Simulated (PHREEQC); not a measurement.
Solution (25 °C): 0.021 mol HF, 4.5e-05 mol (CH3)4NF and 0.00016 mol H2SiF6 per kg of water. Closed to the air; pH follows from the charge balance.

The numbers come from PHREEQC with the ion-association model, wateq4f.dat.

Q: Give the saturation index SI = log(IAP/K) of Chalcedony (SiO2), Quartz (SiO2), before anything precipitates. Which could form?

A: Chalcedony -5.63; Quartz -5.20. All of them are undersaturated. (pH 2.45.)

(CH3)4N+ isn't in the database: it is added as a free cation with an ion size of 4 Å. wateq4f.dat counts part of the HF as a dimer, H2F2, which phreeqc.dat doesn't know; its constant is uncertain. SiF6-2 is the database's only silicon fluoride.
